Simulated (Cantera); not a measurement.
Input: 1 mol SiC, a varied amount of CO2, 37 mol N2, held at 1375 K and 8.50 Pa.

Equilibrium computed with Cantera from the NASA thermochemical tables; the gas is ideal and each condensed phase is pure. Candidate condensed phases: C, Si, SiC, SiO2, Si2N2O, Si3N4; 34 gas species. N2 is the only nitrogen source here; it is nearly inert below about 1500 K, so the nitride shown seldom forms there in practice. Mutual solubility and eutectic melting of coexisting phases are not modelled. The tables hold silica as quartz up to 1696 K and as liquid above; real silica turns to tridymite and cristobalite and melts near 1996 K. Equilibrium is a limit: real reactors are often held back by kinetics, nucleation or transport.

Q: Which condensed phases are stable at each of these points (n(CO2) (mol)): 0.48, 0.63, 0.83, 1.1, 1.4, 1.9, 2.5?

A: 
```
n(CO2) (mol)            condensed phases  Si condensed (%)
------------  --------------------------  ----------------
0.48                  SiC(s) + Si2N2O(s)              97.6
0.63                  SiC(s) + Si2N2O(s)              97.4
0.83                  SiC(s) + Si2N2O(s)              97.1
1.1                   SiC(s) + Si2N2O(s)              96.7
1.4                   SiC(s) + Si2N2O(s)              96.4
1.9           SiO2(β-quartz) + Si2N2O(s)              36.4
2.5                       SiO2(β-quartz)              50.0
```

From 0.48 mol CO2 to 1.4 mol CO2 the condensed part is SiC(s) + Si2N2O(s). At 1.9 mol CO2 the condensed part is SiO2(β-quartz) + Si2N2O(s). At 2.5 mol CO2 the condensed part is SiO2(β-quartz).
